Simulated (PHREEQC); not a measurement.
Predominance of Cu at 25 °C: total Cu 0.0005 mol/kgw, S(6) 0.0011, in an inert sodium salt; pH is set by adding NaOH or an inert acid, and the ionic strength runs from 0.11 to 0.25 mol/kgw over the map. No CO2 enters from the air. The second axis is pe, inside the stability field of water, with full redox equilibrium; S(-2) is shut off. The run lets Tenorite, Brochantite, Antlerite, Chalcanthite, CuMetal, Cuprite precipitate or redissolve, and no other solid.  Each point names the form that holds most of the Cu.

Computed with PHREEQC (ion-association model, wateq4f.dat).

**Question.** Which form predominates at each of these points? (1) pH 1, pe 14 (Eh 0.83 V); (2) pH 13, pe 6 (Eh 0.35 V); (3) pH 11, pe -8 (Eh -0.47 V); (4) pH 7, pe 2 (Eh 0.12 V); (5) pH 9, pe 0 (Eh 0.00 V); (6) pH 10, pe -6 (Eh -0.35 V); (7) pH 7, pe 12 (Eh 0.71 V).

**Answer.** (1) Cu+2; (2) Tenorite (solid); (3) CuMetal (solid); (4) Cuprite (solid); (5) Cuprite (solid); (6) CuMetal (solid); (7) Tenorite (solid).

Phases and species missing from the database can't appear, and slow reactions may keep a real system off this map.
